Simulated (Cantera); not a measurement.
An isothermal, constant-pressure homogeneous reactor starts with C₂H₆ : O₂ : N₂ = 0.023 : 0.029 : 1 (molar parts), equivalence ratio 2.8, at 1275 K and 1.58 atm.

Model: GRI-Mech 3.0 (53 species, 325 reactions), integrated in Cantera. The temperature is held fixed by assumption; the heat of reaction is taken as removed at once.

One state of this run: x C₂H₆ = 4.68e-6; x O₂ = 4.84e-5; x HO₂ = 2.72e-9; x CH₂O = 4.49e-7; x O = 7.17e-11. x: mole fraction; the columns are a selection and need not sum to one.

Question: Which value of t (s) does it belong to?
A. 0.373
B. 0.0139
C. 1.93
D. 0.000228

Answer: A, 0.373
